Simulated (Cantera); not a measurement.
Cantera with NASA thermochemical tables; ideal gases at 1 bar, condensed phases pure. Values are per mole of reaction as written; species without (g) are pure solids or liquids, kept so even where they would boil at 1 bar.

Task: Between 300 and 1673 K, where is each reaction favourable under standard conditions?
- 3 Si(g) + 2 N2O(g) ⇌ 2 O(g) + Si3N4
- 5 O(g) + Si2N2O ⇌ 2 SiO(g) + 2 NO2(g)

Result: 
- 3 Si(g) + 2 N2O(g) ⇌ 2 O(g) + Si3N4: ΔG° is -1607 kJ at 300 K and -927 kJ at 1673 K; it stays negative (K > 1). ΔH° is -1727 kJ and ΔS° -478 J/K at 1673 K.
- 5 O(g) + Si2N2O ⇌ 2 SiO(g) + 2 NO2(g): ΔG° is -446 kJ at 300 K and -442 kJ at 1673 K; it stays negative (K > 1). ΔH° is -497 kJ and ΔS° -33 J/K at 1673 K.
